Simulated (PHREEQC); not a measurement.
0.05 mol of CdOHCl (CdOHCl) is brought to equilibrium with 1 kg of water holding 0.001 mol NaCl, at 25 °C, the pH being set by adding NaOH or HCl. Oxygen alone is held at its pressure in air (log pO2 = -0.68). The system is closed to CO2. Solids allowed: CdOHCl, Cd(OH)2. Others were left out.

All values are PHREEQC results (ion-association model, wateq4f.dat), not measurements.

Problem. Predict dissolved Cd (mol/kgw) at pH = 7.2, 7.6, 8, 8.4.

Solution. 
| pH | dissolved Cd (mol/kgw) |
|---|---|
| 7.2 | 0.0405 |
| 7.6 | 0.0179 |
| 8 | 0.00860 |
| 8.4 | 0.00298 |
